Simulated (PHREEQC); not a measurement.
Predominance of Al at 25 °C: total Al 8e-06 mol/kgw, in an inert sodium salt; pH is set by adding NaOH or an inert acid, and the ionic strength runs from 0.10 to 0.63 mol/kgw over the map. No CO2 enters from the air. The second axis is log10 of total S(6) in mol/kgw; Al is present as Al, under 0.21 atm of O2. The run lets Gibbsite, Basaluminite precipitate or redissolve, and no other solid.  Each point names the form that holds most of the Al.

All values are PHREEQC results (ion-association model, wateq4f.dat), not measurements.

### Question
Which form predominates at each of these points? (1) pH 1, log total S(6) -5.9; (2) pH 9, log total S(6) -1.9; (3) pH 4, log total S(6) -0.9.

### Answer
(1) Al+3; (2) Gibbsite (solid); (3) AlSO4+.

Phases and species missing from the database can't appear, and slow reactions may keep a real system off this map.
